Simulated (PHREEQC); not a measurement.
# Copper plating or etch bath (model solution)

Consider water at 25 °C with 0.019 mol/kgw CuSO4 and 0.00014 mol/kgw Na2SO4. Closed to the air; pH follows from the charge balance.

The numbers come from PHREEQC with the ion-association model, wateq4f.dat.

Problem. Give the saturation index SI = log(IAP/K) of Tenorite (CuO), Chalcanthite (CuSO4:5H2O), Brochantite (Cu4(OH)6SO4), Cu(OH)2 (Cu(OH)2), Antlerite (Cu3(OH)4SO4), before anything precipitates. Which could form?

Solution. Tenorite -0.28; Chalcanthite -1.83; Brochantite +2.22; Cu(OH)2 -1.30; Antlerite +1.92. Supersaturated: Brochantite, Antlerite. (pH 4.79.)

A positive SI says that a solid can form, not how fast.
